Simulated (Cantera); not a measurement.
What does this Cantera script print?

```python
import numpy as np
import cantera as ct

gas_names = [...]  # 136 gases of nasa_gas.yaml made of C, H, N, O
cond_names = """
    C(gr) C6H6(L) C7H8(L) C8H18(L),n-octa H2O(s) H2O(L)
""".split()


# ... load() reads the species with a 1 bar reference pressure and builds the phases ...
atoms = {
    'C2H6': {'C': 2, 'H': 6},
    'O2': {'O': 2},
    'N2': {'N': 2},
}
top_T = {'C(gr)': 4500}  # K; cautious upper limits of use, not melting points


# ... equilibrate(T, P, feed) seeds the gas with the atoms and calls Mixture.equilibrate('TP', solver="vcs", rtol=1e-11, max_steps=5000) ...
results = []
feed = {'C2H6': 1, 'O2': 0.95, 'N2': 1.4}  # mol
T = 2073  # K
P = 10000  # Pa
mix = equilibrate(T, P, feed)
results.append((T, P, feed, dict(zip(mix.species_names, mix.species_moles))))
x = sorted(zip(gas.X, gas.species_names), reverse=True)
print(f"T = {T:g} K  P = {P:g} Pa  gas = {mix.phase_moles(0):.4g} mol")
print("   x: " + "  ".join(f"{s} {v:.3e}" for v, s in x if v > 0.001))
print("   condensed (mol): " + ("  ".join(f"{mix.phase(i).name} {mix.phase_moles(i):.4g}"
      for i in range(1, mix.n_phases) if mix.phase_moles(i) > 1e-12) or "none"))
```

Output:

```
T = 2073 K  P = 10000 Pa  gas = 6.318 mol
   x: H2 4.681e-01  CO 3.007e-01  N2 2.183e-01  HCN 6.218e-03  H 5.690e-03
   condensed (mol): C(gr) 0.05084
```

These are equilibrium values from Cantera (NASA tables, ideal gas, pure condensed phases), not measurements of a reactor.
